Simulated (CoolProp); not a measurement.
A single-stage vapour-compression cycle with the fluid: evaporating at 245.15 K (dew point), condensing at 270.15 K (bubble point), superheat 5 K, subcooling 8 K, compressor efficiency 0.65, no pressure losses. The same conditions are run with several fluids, on thermodynamics alone (safety and materials aside).

Values from CoolProp's reference Helmholtz-energy equation of state of each fluid (CH2F2 (R32): Tillner-Roth 1997; CHF3 (R23): Penoncello 2003; R1336mzz(E): Akasaka 2023; propylene: Lemmon 2013; hydrogen sulfide: Lemmon 2006; isobutene: Lemmon 2005).

```json
[
 {"fluid": "CH2F2 (R32)", "cooling COP": "(withheld)", "pressure ratio": "2.49", "discharge temperature (K)": "(withheld)", "refrigerating effect (kJ/kg)": "331", "volumetric capacity (kJ/m³)": "2660"},
 {"fluid": "CHF3 (R23)", "cooling COP": "5.49", "pressure ratio": "2.13", "discharge temperature (K)": "300.6", "refrigerating effect (kJ/kg)": "164", "volumetric capacity (kJ/m³)": "7230"},
 {"fluid": "R1336mzz(E)", "cooling COP": "6.14", "pressure ratio": "(withheld)", "discharge temperature (K)": "283.8", "refrigerating effect (kJ/kg)": "154", "volumetric capacity (kJ/m³)": "223"},
 {"fluid": "propylene", "cooling COP": "(withheld)", "pressure ratio": "2.34", "discharge temperature (K)": "298.1", "refrigerating effect (kJ/kg)": "(withheld)", "volumetric capacity (kJ/m³)": "1880"},
 {"fluid": "hydrogen sulfide", "cooling COP": "5.84", "pressure ratio": "2.30", "discharge temperature (K)": "333.9", "refrigerating effect (kJ/kg)": "(withheld)", "volumetric capacity (kJ/m³)": "3400"},
 {"fluid": "isobutene", "cooling COP": "(withheld)", "pressure ratio": "(withheld)", "discharge temperature (K)": "293.6", "refrigerating effect (kJ/kg)": "381", "volumetric capacity (kJ/m³)": "431"}
]
```

Task: Fill in the missing entries.

Result: 
- CH2F2 (R32), cooling COP: 5.86
- CH2F2 (R32), discharge temperature (K): 321.4
- R1336mzz(E), pressure ratio: 3.53
- propylene, cooling COP: 6.02
- propylene, refrigerating effect (kJ/kg): 384
- hydrogen sulfide, refrigerating effect (kJ/kg): 476
- isobutene, cooling COP: 6.15
- isobutene, pressure ratio: 2.88
